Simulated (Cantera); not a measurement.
Predominance diagram of Ti at 1552 °C against the partial pressures of O2 and N2 (log10, bar). Standard-state values (1 bar) from the NASA 1993 polynomials, evaluated with Cantera. Candidates: Ti(β), TiN(s), TiO(s), TiO2(rutile), Ti2O3(s), Ti3O5(s), Ti4O7(s). Only these pure phases compete in this equilibrium. TiN, TiO: taken at fixed stoichiometry. Not in the tables: Magnéli phases beyond Ti4O7, Ti2N.

```
log p(N2) \ log p(O2)
        columns: -13, -12.2, -11.5, -10.7, -9.9, -9.2, -8.4, -7.6, -6.9, -6.1, -5.4, -4.6, -3.8, -3.1, -2.3, -1.5, -0.8, 0
      1  A B B C D D D D D D D D D D D D D D
   -0.2  B B B C D D D D D D D D D D D D D D
   -1.4  B B B C D D D D D D D D D D D D D D
   -2.7  B B B C D D D D D D D D D D D D D D
   -3.9  B B B C D D D D D D D D D D D D D D
   -5.1  B B B C D D D D D D D D D D D D D D
   -6.3  B B B C D D D D D D D D D D D D D D
   -7.6  B B B C D D D D D D D D D D D D D D
   -8.8  B B B C D D D D D D D D D D D D D D
    -10  B B B C D D D D D D D D D D D D D D
```

A: TiN(s); B: Ti3O5(s); C: Ti4O7(s); D: TiO2(rutile).
